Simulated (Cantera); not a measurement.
## Dilute partial oxidation

A perfectly stirred reactor is fed with C₂H₆ : O₂ : N₂ = 0.0061 : 0.0096 : 1 (molar parts), equivalence ratio 2.2, at 650000 Pa; it is held at 1575 K, and followed from long to short residence time.

Model: GRI-Mech 3.0 (53 species, 325 reactions), integrated in Cantera.

```csv
τ (s),x C₂H₆,x O₂,x N₂O,x H,x NO,x CO₂,x H₂O
2.6,1.67e-6,4.22e-5,2.74e-10,1.72e-6,4.45e-8,0.00237,0.00790
1.2,3.18e-6,8.03e-5,5.41e-10,1.88e-6,4.55e-8,0.00239,0.00811
0.51,6.14e-6,0.000148,1.10e-9,2.28e-6,4.86e-8,0.00231,0.00826
0.22,1.10e-5,0.000245,2.11e-9,3.01e-6,5.59e-8,0.00214,0.00834
0.099,1.81e-5,0.000366,3.67e-9,4.21e-6,6.89e-8,0.00194,0.00836
0.044,2.86e-5,0.000524,6.05e-9,6.22e-6,9.10e-8,0.00172,0.00832
0.019,4.44e-5,0.000735,9.42e-9,9.59e-6,1.29e-7,0.00150,0.00820
0.0085,6.65e-5,0.00100,1.34e-8,1.46e-5,1.86e-7,0.00131,0.00799
0.0037,0.000101,0.00138,1.83e-8,2.21e-5,2.63e-7,0.00112,0.00763
0.0017,0.000154,0.00190,2.30e-8,3.12e-5,3.31e-7,0.000940,0.00712
0.00073,0.000255,0.00272,2.73e-8,4.21e-5,3.50e-7,0.000734,0.00629
```
x: mole fraction; the columns are a selection and need not sum to one.
